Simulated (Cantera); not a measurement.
Feed: 1 mol SiF4, 13 mol H2, a varied amount of C2H4, held at 1000 Pa.

Equilibrium computed with Cantera from the NASA thermochemical tables; the gas is ideal and each condensed phase is pure. Candidate condensed phases: C, C6H6, C7H8, C8H18, Si, SiC; 113 gas species. The tables' values for SiF2, SiF3 are old estimates. The numbers say what is thermodynamically allowed, not how fast it happens.

Stable condensed phases, one row left out:

```
T in K \ n(C2H4) in mol
         0.071 0.094  0.13  0.17  0.22   0.3   0.4
   2475      A     A     A     B     B     B     B
   2275      B     B     B     B     B     B     B
   2175      B     B     B     B     B     B     B
   2075      B     B     B     B     B     B     B
   1975      B     B     B     B     B     B     B
   1875      B     B     B     B     B     B     B
   1775      C     C     C     C     C     C     C
   1675      C     C     C     C     C     C     C
   1575      C     C     C     C     C     C     C
   1475      C     C     C     C     C     C     C
   1375      C     C     C     C     C     C     C
   1275      C     C     C     C     C     C     C
   1175      C     C     C     C     C     C     C
```

A: gas only; B: C; C: C + SiC.

Give the row for 2375 K.

0.071: gas only; 0.094: gas only; 0.13: C; 0.17: C; 0.22: C; 0.3: C; 0.4: C.
